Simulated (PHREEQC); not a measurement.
PHREEQC input (ion-association model, phreeqc.dat):

```
SOLUTION 1
  temp 25
  units mmol/kgw
  pH 7 charge
  Cl 10
  N(-3) 3.6
  F 5.1
  Na 5.1
  K 6.4
  C(4) 1 CO2(g) -2
END
```

Output (species under 1e-12 mol/kgw left out):

```
Initial solution 1.

-----------------------------Solution composition------------------------------

	Elements           Molality       Moles

	C(4)              3.756e-04   3.756e-04  Equilibrium with CO2(g)
	Cl                1.000e-02   1.000e-02
	F                 5.100e-03   5.100e-03
	K                 6.400e-03   6.400e-03
	N(-3)             3.600e-03   3.600e-03
	Na                5.100e-03   5.100e-03

----------------------------Description of solution----------------------------

                                       pH  =   5.330      Charge balance
                                       pe  =   4.000
    Specific Conductance (µS/cm,  25°C)  = 1870
                        Density (g/cm³)  =   0.99764
                               Volume (L)  =   1.00327
                        Activity of water  =   0.999
                 Ionic strength (mol/kgw)  =   1.509e-02
                       Mass of water (kg)  =   1.000e+00
                 Total alkalinity (eq/kg)  =  -9.535e-16
                       Total CO2 (mol/kg)  =   3.756e-04
                       Temperature (°C)  =  25.00
                  Electrical balance (eq)  =   3.285e-15
 Percent error, 100*(Cat-|An|)/(Cat+|An|)  =   0.00
                               Iterations  =   6
                                  Total H  = 1.110269e+02
                                  Total O  = 5.550700e+01

----------------------------Distribution of species----------------------------

                                               Log       Log       Log    mole V
   Species          Molality    Activity  Molality  Activity     Gamma  cm³/mol

   H+              5.194e-06   4.672e-06    -5.284    -5.330    -0.046      0.00
   OH-             2.457e-09   2.165e-09    -8.610    -8.665    -0.055     -4.01
   H2O             5.551e+01   9.995e-01     1.744    -0.000     0.000     18.07
C(4)          3.756e-04
   CO2             3.391e-04   3.403e-04    -3.470    -3.468     0.002     34.43
   HCO3-           3.644e-05   3.237e-05    -4.438    -4.490    -0.051     24.80
   NaHCO3          8.179e-08   8.207e-08    -7.087    -7.086     0.002      1.80
   (CO2)2          2.118e-09   2.125e-09    -8.674    -8.673     0.002     68.87
   CO3-2           5.219e-10   3.249e-10    -9.282    -9.488    -0.206     -4.92
   NaCO3-          3.085e-11   2.728e-11   -10.511   -10.564    -0.053     -0.88
Cl            1.000e-02
   Cl-             1.000e-02   8.823e-03    -2.000    -2.054    -0.054     18.16
F             5.100e-03
   F-              5.056e-03   4.456e-03    -2.296    -2.351    -0.055     -1.23
   HF              3.111e-05   3.122e-05    -4.507    -4.506     0.002     12.50
   NaF             1.152e-05   1.156e-05    -4.939    -4.937     0.002      7.26
   HF2-            6.038e-07   5.338e-07    -6.219    -6.273    -0.053     22.15
K             6.400e-03
   K+              6.400e-03   5.643e-03    -2.194    -2.248    -0.055      9.09
N(-3)         3.600e-03
   NH4+            3.600e-03   3.157e-03    -2.444    -2.501    -0.057     18.04
   NH3             3.838e-07   3.851e-07    -6.416    -6.414     0.002     24.42
Na            5.100e-03
   Na+             5.088e-03   4.508e-03    -2.293    -2.346    -0.053     -1.35
   NaF             1.152e-05   1.156e-05    -4.939    -4.937     0.002      7.26
   NaHCO3          8.179e-08   8.207e-08    -7.087    -7.086     0.002      1.80
   NaCO3-          3.085e-11   2.728e-11   -10.511   -10.564    -0.053     -0.88

------------------------------Saturation indices-------------------------------

  Phase               SI** log IAP   log K(298 K,   1 atm)

  CO2(g)           -2.00     -3.47   -1.47  CO2	 Pressure   0.0 atm, phi 1.000
  H2(g)           -18.71    -21.81   -3.10  H2
  H2O(g)           -1.50     -0.00    1.50  H2O
  Halite           -5.97     -4.40    1.57  NaCl
  NH3(g)           -8.21     -6.41    1.80  NH3
  O2(g)           -45.87    -48.76   -2.89  O2
  Sylvite          -5.20     -4.30    0.90  KCl

**For a gas, SI = log10(fugacity). Fugacity = pressure * phi / 1 atm.
  For ideal gases, phi = 1.
```

Precipitation was switched off in this run. Rows of some solids may be left out of the saturation table. The pe isn't typed and stays at its default of 4, so the indices of metals, sulfur and redox gases mean little.
